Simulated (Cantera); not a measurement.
**Equilibrium for titanium nitride, carbide and oxide coatings: Ti(NMe2)4 + N2 + CH4**

Input: 1 mol Ti(NMe2)4, 9.8 mol N2, 0.72 mol CH4, at 0.000220 bar.

Method: chemical equilibrium by Gibbs-energy minimisation in Cantera with the NASA 1993 tables (ideal gas, pure condensed phases). Candidate condensed phases: C, C6H6, C7H8, C8H18, Ti, TiC, TiN; 93 gas species. The feed counts by its element totals alone. TiN, TiC: taken at fixed stoichiometry. Condensed phases not in the tables: solid solutions among these carbides, nitrides and lower oxides. The numbers say what is thermodynamically allowed, not how fast it happens.

```csv
T (°C),x H2,x N2,x H,x HCN,x HNC,n C(graphite),n TiN(s),n TiC(s)
900,0.543,0.457,5.86e-6,2.73e-5,1.19e-7,8.72,1.00,0
1000,0.532,0.467,3.51e-5,7.96e-5,5.64e-7,7.72,0,1.00
1100,0.532,0.467,0.000164,0.000198,2.13e-6,7.71,0,1.00
1200,0.532,0.467,0.000622,0.000434,6.70e-6,7.71,0,1.00
1300,0.531,0.467,0.00200,0.000859,1.82e-5,7.70,0,1.00
1400,0.527,0.465,0.00558,0.00156,4.36e-5,7.68,0,1.00
1500,0.520,0.463,0.0138,0.00264,9.41e-5,7.65,0,1.000
1600,0.506,0.458,0.0310,0.00416,0.000185,7.60,0,1.000
1700,0.481,0.450,0.0631,0.00615,0.000333,7.53,0,1.000
```
x: gas mole fraction; n: condensed amount in mol.

At 900 °C the condensed part is C(graphite) + TiN(s). From 1000 °C to 1700 °C the condensed part is C(graphite) + TiC(s).
